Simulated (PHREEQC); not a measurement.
4 g of hydrous ferric oxide (600 m²/g; 0.2 weak and 0.005 strong sites per Fe, Dzombak-Morel constants, diffuse double layer) in 1 kg of water with 0.3 mol/kgw of an inert sodium salt and 0.018 mmol/kgw CdCl2, at 25 °C; the pH is set by adding NaOH or the inert anion's acid. Oxygen is held at 0.21 atm. No CO2 enters from the air. Precipitation was switched off in this run.

Computed with PHREEQC (ion-association model, wateq4f.dat).

| pH | Cd sorbed (%) | surface charge σ (C/m²) | surface potential ψ (mV) |
|---|---|---|---|
| 4 | 0.1 | 0.349 | 123 |
| 4.5 | 0.8 | 0.319 | 118 |
| 5 | 6.8 | 0.270 | 110 |
| 5.5 | 35.9 | 0.211 | 98 |
| 6 | 80.2 | 0.154 | 83 |
| 6.5 | 96.7 | 0.106 | 65 |
| 7 | 99.5 | [?] | 46 |
| 7.5 | 99.9 | [?] | 26 |
| 8.5 | 100.0 | -0.021 | -17 |
| 9 | 100.0 | [?] | [?] |
| 9.5 | 100.0 | -0.087 | -57 |
| 10 | 100.0 | [?] | -75 |
| 10.5 | 100.0 | [?] | -91 |
| 11 | 100.0 | -0.244 | [?] |
| 11.5 | 100.0 | -0.299 | [?] |
| 12 | 100.0 | -0.338 | -120 |

Q: Fill in the missing entries.

A: 
- 7, surface charge σ (C/m²): 0.066
- 7.5, surface charge σ (C/m²): 0.034
- 9, surface charge σ (C/m²): -0.051
- 9, surface potential ψ (mV): -37
- 10, surface charge σ (C/m²): -0.131
- 10.5, surface charge σ (C/m²): -0.185
- 11, surface potential ψ (mV): -105
- 11.5, surface potential ψ (mV): -114

Species that the database lacks are ignored.
